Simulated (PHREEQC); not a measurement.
1.2 mol of Quartz (SiO2) reacts with 1 kg of water at 60 °C by the database's rate law, with 7.2 m² per mol, salt factor 1. Oxygen alone is held at its pressure in air (log pO2 = -0.68). No CO2 enters from the air. Nothing may precipitate in this run.

Base run: PHREEQC, ion-association model, phreeqc.dat. Each further column changes one thing. The table gives pH.

| time (s) | base | surface area ten times larger | temperature from 60 to 75 °C |
|---|---|---|---|
| 125000 | 6.51 | 6.50 | 6.34 |
| 375000 | 6.51 | 6.48 | 6.34 |
| 625000 | 6.50 | 6.47 | 6.33 |
| 875000 | 6.50 | 6.46 | 6.33 |
| 1120000 | 6.50 | 6.45 | 6.33 |
| 1250000 | 6.50 | 6.44 | 6.32 |
| 1500000 | 6.50 | 6.43 | 6.32 |
| 1750000 | 6.50 | 6.43 | 6.32 |
| 2000000 | 6.49 | 6.42 | 6.31 |

Away from 25 °C the constants follow the database's enthalpies or fits; those with neither stay at their 25 °C values.
